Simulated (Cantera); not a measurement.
Mixture: 7.75 % C2H4, 19.4 % O2, 72.9 % N2, equivalence ratio 1.2, at 1.01 bar, adiabatic and at constant volume. Ignition delay is the time to a rise of 400 K.

Detailed kinetics in Cantera: GRI-Mech 3.0 (53 species, 325 reactions). GRI-Mech 3.0 was tuned for natural gas; its chemistry of ethylene as a main component is partial and can be far from experiment. Where the delays flatten at high temperature, the 400 K rule measures the pace of heat release, not the induction time.

### Question
Predict: delay at 1275 K; delay at 1375 K; delay at 1475 K; delay at 1575 K; delay at 1675 K; apparent activation energy between 1625 and 1725 K.

### Answer
```json
{
 "delay at 1275 K": "0.129 ms",
 "delay at 1375 K": "55.0 µs",
 "delay at 1475 K": "31.8 µs",
 "delay at 1575 K": "21.0 µs",
 "delay at 1675 K": "15.0 µs",
 "apparent activation energy between 1625 and 1725 K": "73 kJ/mol"
}
```
